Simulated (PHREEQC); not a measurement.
Model water analysis in mg/L, 55 °C, pH 2.76, pe 11.1: Na 50.5; K 34.4; Ca 56.3; Mg 60.6; Cl 157; S(6) as SO4 486; Zn 1.4; Al 3.03; Ba 2.75; O(0) (dissolved oxygen) 5.22.

Valence states are taken as typed.

Computed with PHREEQC (ion-association model, phreeqc.dat).

### Question
The ionic strength comes out as 0.0171 mol/kgw. What activity coefficients do AlSO4+, CaHSO4+, H+, Zn+2, Ba+2 get?

### Answer
AlSO4+ 0.87, CaHSO4+ 0.87, H+ 0.89, Zn+2 0.59, Ba+2 0.58.

Precipitation was switched off in this run. Examples of supersaturated solids here: Barite. Others may be too. Complexes and solids missing from the database can't appear. Away from 25 °C the constants follow the database's enthalpies or fits; those with neither stay at their 25 °C values.
